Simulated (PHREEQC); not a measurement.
Part of a PHREEQC output (ion-association model, phreeqc.dat) (species under 1e-09 mol/kgw left out):

```
Initial solution 1.

-----------------------------Solution composition------------------------------

	Elements           Molality       Moles

	Cl                2.096e-01   2.096e-01
	Cu(2)             5.600e-02   5.600e-02
	Na                2.000e-01   2.000e-01
	S(6)              5.681e-02   5.681e-02
	Zn                4.800e-03   4.800e-03

----------------------------Description of solution----------------------------

                                       pH  =   3.154      Charge balance
                                       pe  =   4.000
    Specific Conductance (µS/cm,  25°C)  = 24326
                        Density (g/cm³)  =   1.01472
                               Volume (L)  =   1.00654
                        Activity of water  =   0.992
                 Ionic strength (mol/kgw)  =   3.483e-01
                       Mass of water (kg)  =   1.000e+00
                 Total alkalinity (eq/kg)  =  -1.620e-03
                       Temperature (°C)  =  25.00
                  Electrical balance (eq)  =   7.160e-17
 Percent error, 100*(Cat-|An|)/(Cat+|An|)  =   0.00
                               Iterations  =  10
                                  Total H  = 1.110141e+02
                                  Total O  = 5.573346e+01

----------------------------Distribution of species----------------------------

                                               Log       Log       Log    mole V
   Species          Molality    Activity  Molality  Activity     Gamma  cm³/mol

   H+              9.036e-04   7.020e-04    -3.044    -3.154    -0.110      0.00
   H2O             5.551e+01   9.915e-01     1.744    -0.004     0.000     18.07
Cl            2.096e-01
   Cl-             2.032e-01   1.371e-01    -0.692    -0.863    -0.171     18.59
   CuCl+           5.434e-03   3.678e-03    -2.265    -2.434    -0.170      1.39
   ZnCl+           3.878e-04   2.625e-04    -3.411    -3.581    -0.170    -14.85
   CuCl2           2.500e-04   2.709e-04    -3.602    -3.567     0.035     31.02
   ZnCl2           3.478e-05   3.769e-05    -4.459    -4.424     0.035    102.03
   ZnCl3-          8.568e-06   5.799e-06    -5.067    -5.237    -0.170     14.81
   ZnCl4-2         1.629e-06   3.985e-07    -5.788    -6.400    -0.611    148.40
   CuCl3-          1.947e-07   1.318e-07    -6.711    -6.880    -0.170     (0)
   ZnOHCl          4.210e-09   4.561e-09    -8.376    -8.341     0.035     (0)
Cu(2)         5.600e-02
   Cu+2            3.590e-02   9.965e-03    -1.445    -2.002    -0.557    -25.57
   CuSO4           1.442e-02   1.562e-02    -1.841    -1.806     0.035     13.09
   CuCl+           5.434e-03   3.678e-03    -2.265    -2.434    -0.170      1.39
   CuCl2           2.500e-04   2.709e-04    -3.602    -3.567     0.035     31.02
   CuOH+           2.080e-07   1.408e-07    -6.682    -6.852    -0.170     (0)
   CuCl3-          1.947e-07   1.318e-07    -6.711    -6.880    -0.170     (0)
   Cu2(OH)2+2      3.034e-08   8.670e-09    -7.518    -8.062    -0.544     (0)
Na            2.000e-01
   Na+             1.925e-01   1.396e-01    -0.716    -0.855    -0.140     -0.76
   NaSO4-          7.536e-03   5.371e-03    -2.123    -2.270    -0.147     18.94
S(6)          5.681e-02
   SO4-2           3.240e-02   7.678e-03    -1.489    -2.115    -0.625     16.62
   CuSO4           1.442e-02   1.562e-02    -1.841    -1.806     0.035     13.09
   NaSO4-          7.536e-03   5.371e-03    -2.123    -2.270    -0.147     18.94
   ZnSO4           1.181e-03   1.280e-03    -2.928    -2.893     0.035     21.71
   HSO4-           7.167e-04   5.240e-04    -3.145    -3.281    -0.136     40.77
   Zn(SO4)2-2      2.795e-04   7.988e-05    -3.554    -4.098    -0.544     -8.44
Zn            4.800e-03
   Zn+2            2.906e-03   7.112e-04    -2.537    -3.148    -0.611    -24.32
   ZnSO4           1.181e-03   1.280e-03    -2.928    -2.893     0.035     21.71
   ZnCl+           3.878e-04   2.625e-04    -3.411    -3.581    -0.170    -14.85
   Zn(SO4)2-2      2.795e-04   7.988e-05    -3.554    -4.098    -0.544     -8.44
   ZnCl2           3.478e-05   3.769e-05    -4.459    -4.424     0.035    102.03
   ZnCl3-          8.568e-06   5.799e-06    -5.067    -5.237    -0.170     14.81
   ZnCl4-2         1.629e-06   3.985e-07    -5.788    -6.400    -0.611    148.40
   ZnOHCl          4.210e-09   4.561e-09    -8.376    -8.341     0.035     (0)
   ZnOH+           1.506e-09   1.101e-09    -8.822    -8.958    -0.136     (0)

------------------------------Saturation indices-------------------------------

  Phase               SI** log IAP   log K(298 K,   1 atm)

  H2(g)           -14.36    -17.46   -3.10  H2
  H2O(g)           -1.51     -0.00    1.50  H2O
  Halite           -3.29     -1.72    1.57  NaCl
  O2(g)           -54.58    -57.47   -2.89  O2
  Zn(OH)2(e)       -8.35      3.15   11.50  Zn(OH)2

**For a gas, SI = log10(fugacity). Fugacity = pressure * phi / 1 atm.
  For ideal gases, phi = 1.
```

### Question
What share of the Na does its main species hold, and what mean charge does dissolved Na carry?

### Answer
Na+ holds 96 % of the Na; over all its species the charge per Na is 0.92.

Precipitation was switched off in this run. Rows of some solids may be left out of the saturation table. The pe isn't typed and stays at its default of 4, so the indices of metals, sulfur and redox gases mean little.
